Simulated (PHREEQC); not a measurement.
Predominance of Mn at 25 °C: total Mn 2e-06 mol/kgw, in an inert sodium salt; pH is set by adding NaOH or an inert acid, and the ionic strength runs from 0.010 to 0.15 mol/kgw over the map. No CO2 enters from the air. The second axis is pe, inside the stability field of water, with full redox equilibrium. The run lets Pyrochroite, Pyrolusite, Manganite, Hausmannite, Bixbyite precipitate or redissolve, and no other solid.  Each point names the form that holds most of the Mn.

Computed with PHREEQC (ion-association model, wateq4f.dat).

Q: Which form predominates at each of these points? (1) pH 13, pe -8 (Eh -0.47 V); (2) pH 2, pe 9 (Eh 0.53 V); (3) pH 11, pe 1 (Eh 0.06 V); (4) pH 6, pe 7 (Eh 0.41 V); (5) pH 12, pe 7 (Eh 0.41 V); (6) pH 11, pe 2 (Eh 0.12 V).

A: (1) Pyrochroite (solid); (2) Mn+2; (3) Hausmannite (solid); (4) Mn+2; (5) Pyrolusite (solid); (6) Hausmannite (solid).

Phases and species missing from the database can't appear, and slow reactions may keep a real system off this map.
